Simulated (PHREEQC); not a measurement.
PHREEQC input (ion-association model, phreeqc.dat):

```
SOLUTION 1
  temp 25
  units mol/kgw
  pH 7 charge
  F 0.6401
  N(-3) 0.1601
  Si 0.08
END
```

Output:

```
Initial solution 1.

-----------------------------Solution composition------------------------------

	Elements           Molality       Moles

	F                 6.401e-01   6.401e-01
	N(-3)             1.601e-01   1.601e-01
	Si                8.000e-02   8.000e-02

----------------------------Description of solution----------------------------

                                       pH  =   1.886      Charge balance
                                       pe  =   4.000
    Specific Conductance (µS/cm,  25°C)  = 14066
                        Density (g/cm³)  =   1.00610
                               Volume (L)  =   1.01128
                        Activity of water  =   0.993
                 Ionic strength (mol/kgw)  =   2.566e-01
                       Mass of water (kg)  =   1.000e+00
                 Total alkalinity (eq/kg)  =  -4.800e-01
                       Temperature (°C)  =  25.00
                  Electrical balance (eq)  =   1.388e-16
 Percent error, 100*(Cat-|An|)/(Cat+|An|)  =   0.00
                               Iterations  =  11
                                  Total H  = 1.118128e+02
                                  Total O  = 5.550622e+01

----------------------------Distribution of species----------------------------

                                               Log       Log       Log    mole V
   Species          Molality    Activity  Molality  Activity     Gamma  cm³/mol

   H+              1.651e-02   1.301e-02    -1.782    -1.886    -0.103      0.00
   OH-             1.125e-12   7.726e-13   -11.949   -12.112    -0.163     -3.38
   H2O             5.551e+01   9.930e-01     1.744    -0.003     0.000     18.07
F             6.401e-01
   HF              1.378e-01   1.462e-01    -0.861    -0.835     0.026     12.50
   SiF6-2          8.000e-02   2.183e-02    -1.097    -1.661    -0.564     44.36
   F-              1.091e-02   7.492e-03    -1.962    -2.125    -0.163     -0.87
   HF2-            5.698e-03   4.202e-03    -2.244    -2.377    -0.132     22.51
H(0)          2.259e-15
   H2              1.130e-15   1.198e-15   -14.947   -14.921     0.026     28.61
N(-3)         1.601e-01
   NH4+            1.601e-01   1.052e-01    -0.796    -0.978    -0.182     18.28
   NH3             4.343e-09   4.607e-09    -8.362    -8.337     0.026     24.42
O(0)          0.000e+00
   O2              0.000e+00   0.000e+00   -62.569   -62.543     0.026     30.40
Si            8.000e-02
   SiF6-2          8.000e-02   2.183e-02    -1.097    -1.661    -0.564     44.36
   H4SiO4          2.609e-12   2.768e-12   -11.584   -11.558     0.026     52.08
   H3SiO4-         4.483e-20   3.137e-20   -19.348   -19.504    -0.155     28.42
   H2SiO4-2        5.744e-31   1.640e-31   -30.241   -30.785    -0.544     (0)

------------------------------Saturation indices-------------------------------

  Phase               SI** log IAP   log K(298 K,   1 atm)

  Chalcedony       -8.00    -11.55   -3.55  SiO2
  H2(g)           -11.82    -14.92   -3.10  H2
  H2O(g)           -1.51     -0.00    1.50  H2O
  NH3(g)          -10.13     -8.34    1.80  NH3
  O2(g)           -59.65    -62.54   -2.89  O2
  Quartz           -7.57    -11.55   -3.98  SiO2
  SiO2(a)          -8.84    -11.55   -2.71  SiO2

**For a gas, SI = log10(fugacity). Fugacity = pressure * phi / 1 atm.
  For ideal gases, phi = 1.
```

Precipitation was switched off in this run. SiF6-2 is the database's only silicon fluoride. Rows of some solids may be left out of the saturation table. The pe isn't typed and stays at its default of 4, so the indices of metals, sulfur and redox gases mean little. The printed conductance leaves out ions that have no diffusion coefficient in the database.
